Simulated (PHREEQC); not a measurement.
# Arsenic or selenium liquor (model solution)

A solution holds 0.088 mol H3AsO4, 0.0035 mol NaHCO3 and 0.0083 mol NaCl per kg of water, at 25 °C. Closed to the air; pH follows from the charge balance.

Computed with PHREEQC (ion-association model, wateq4f.dat).

Each row changes one thing in this solution. This is a speciation only: nothing precipitates in the calculation.

| case | pH | ionic strength (mol/kgw) | H3AsO4 (mol/kgw) | H2AsO4- (mol/kgw) | HAsO4-2 (mol/kgw) |
|---|---|---|---|---|---|
| as made | 1.77 | 0.0312 | 0.0651 | 0.0229 | 1.54e-7 |
| 0.0025 mol/kgw NaHSO4 added | 1.76 | 0.0357 | 0.0655 | 0.0225 | 1.49e-7 |
| temperature from 25 to 85 °C | 1.87 | 0.0274 | 0.0689 | 0.0191 | 2.08e-7 |
| NaHCO3 left out | 1.73 | 0.0296 | 0.0667 | 0.0213 | 1.29e-7 |
| 0.0042 mol/kgw NH4BF4 added | 1.78 | 0.0350 | 0.0645 | 0.0235 | 1.66e-7 |
| 0.071 mol/kgw LiOH added | 2.98 | 0.0841 | 0.0123 | 0.0757 | 1.01e-5 |
| NaCl replaced by NaOH at the same molality | 1.88 | 0.0270 | 0.0610 | 0.0270 | 2.24e-7 |

At this temperature some constants are extrapolated from 25 °C, and those without enthalpy data are left unchanged. Real BF4- forms and hydrolyses slowly; the run takes it at equilibrium.
